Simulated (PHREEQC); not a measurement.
Part of a PHREEQC output (ion-association model, wateq4f.dat) (species under 1e-09 mol/kgw left out):

```
Initial solution 1.

-----------------------------Solution composition------------------------------

	Elements           Molality       Moles

	Cl                1.700e-01   1.700e-01
	Mg                2.400e-02   2.400e-02
	S(6)              2.405e-02   2.405e-02
	Zn                4.900e-05   4.900e-05

----------------------------Description of solution----------------------------

                                       pH  =   0.919      Charge balance
                                       pe  =   4.000
                        Activity of water  =   0.994
                 Ionic strength (mol/kgw)  =   2.224e-01
                       Mass of water (kg)  =   1.000e+00
                 Total alkalinity (eq/kg)  =  -1.700e-01
                       Temperature (°C)  =  25.00
                  Electrical balance (eq)  =   6.630e-12
 Percent error, 100*(Cat-|An|)/(Cat+|An|)  =   0.00
                               Iterations  =   8
                                  Total H  = 1.111824e+02
                                  Total O  = 5.560241e+01

----------------------------Distribution of species----------------------------

                                               Log       Log       Log    mole V
   Species          Molality    Activity  Molality  Activity     Gamma  cm³/mol

   H+              1.518e-01   1.205e-01    -0.819    -0.919    -0.100      0.00
   H2O             5.551e+01   9.937e-01     1.744    -0.003     0.000     18.07
Cl            1.700e-01
   Cl-             1.700e-01   1.196e-01    -0.770    -0.922    -0.153     (0)
   ZnCl+           5.680e-06   4.035e-06    -5.246    -5.394    -0.148     (0)
   ZnCl2           4.802e-07   5.054e-07    -6.319    -6.296     0.022     (0)
   ZnCl3-          9.549e-08   6.784e-08    -7.020    -7.169    -0.148     (0)
   ZnCl4-2         1.417e-08   4.067e-09    -7.849    -8.391    -0.542     (0)
Mg            2.400e-02
   Mg+2            2.215e-02   7.419e-03    -1.655    -2.130    -0.475     (0)
   MgSO4           1.853e-03   1.951e-03    -2.732    -2.710     0.022     (0)
S(6)          2.405e-02
   HSO4-           1.820e-02   1.314e-02    -1.740    -1.882    -0.142     (0)
   SO4-2           3.989e-03   1.122e-03    -2.399    -2.950    -0.551     (0)
   MgSO4           1.853e-03   1.951e-03    -2.732    -2.710     0.022     (0)
   ZnSO4           3.131e-06   3.295e-06    -5.504    -5.482     0.022     (0)
   Zn(SO4)2-2      9.894e-08   3.004e-08    -7.005    -7.522    -0.518     (0)
Zn            4.900e-05
   Zn+2            3.950e-05   1.253e-05    -4.403    -4.902    -0.499     (0)
   ZnCl+           5.680e-06   4.035e-06    -5.246    -5.394    -0.148     (0)
   ZnSO4           3.131e-06   3.295e-06    -5.504    -5.482     0.022     (0)
   ZnCl2           4.802e-07   5.054e-07    -6.319    -6.296     0.022     (0)
   Zn(SO4)2-2      9.894e-08   3.004e-08    -7.005    -7.522    -0.518     (0)
   ZnCl3-          9.549e-08   6.784e-08    -7.020    -7.169    -0.148     (0)
   ZnCl4-2         1.417e-08   4.067e-09    -7.849    -8.391    -0.542     (0)

------------------------------Saturation indices-------------------------------

  Phase               SI** log IAP   log K(298 K,   1 atm)

  Bianchite        -6.10     -7.87   -1.76  ZnSO4:6H2O
  Brucite         -17.14     -0.30   16.84  Mg(OH)2
  Epsomite         -2.96     -5.10   -2.14  MgSO4:7H2O
  Goslarite        -5.91     -7.87   -1.96  ZnSO4:7H2O
  H2(g)            -9.84    -12.99   -3.15  H2
  H2O(g)           -1.51     -0.00    1.51  H2O
  O2(g)           -63.52    -66.41   -2.89  O2
  Zincite(c)      -14.21     -3.07   11.14  ZnO
  Zincosite       -10.86     -7.85    3.01  ZnSO4
  Zn(OH)2-a       -15.52     -3.07   12.45  Zn(OH)2
  Zn(OH)2-b       -14.82     -3.07   11.75  Zn(OH)2
  Zn(OH)2-c       -15.27     -3.07   12.20  Zn(OH)2
  Zn(OH)2-e       -14.57     -3.07   11.50  Zn(OH)2
  Zn(OH)2-g       -14.78     -3.07   11.71  Zn(OH)2
  Zn2(OH)2SO4     -18.42    -10.92    7.50  Zn2(OH)2SO4
  Zn2(OH)3Cl      -23.18     -7.98   15.20  Zn2(OH)3Cl
  Zn3O(SO4)2      -37.79    -18.77   19.02  ZnO:2ZnSO4
  Zn4(OH)6SO4     -45.46    -17.06   28.40  Zn4(OH)6SO4
  Zn5(OH)8Cl2     -57.52    -19.02   38.50  Zn5(OH)8Cl2
  ZnCl2           -13.78     -6.75    7.03  ZnCl2
  ZnMetal         -38.66    -12.90   25.76  Zn
  ZnO(a)          -14.38     -3.07   11.31  ZnO
  ZnSO4:H2O        -7.28     -7.85   -0.57  ZnSO4:H2O

**For a gas, SI = log10(fugacity). Fugacity = pressure * phi / 1 atm.
  For ideal gases, phi = 1.
```

Q: What share of the Zn does its main species hold, and what mean charge does dissolved Zn carry?

A: Zn+2 holds 81 % of the Zn; over all its species the charge per Zn is 1.72.

No solid was allowed to form. Rows of some solids may be left out of the saturation table. The pe isn't typed and stays at its default of 4, so the indices of metals, sulfur and redox gases mean little.
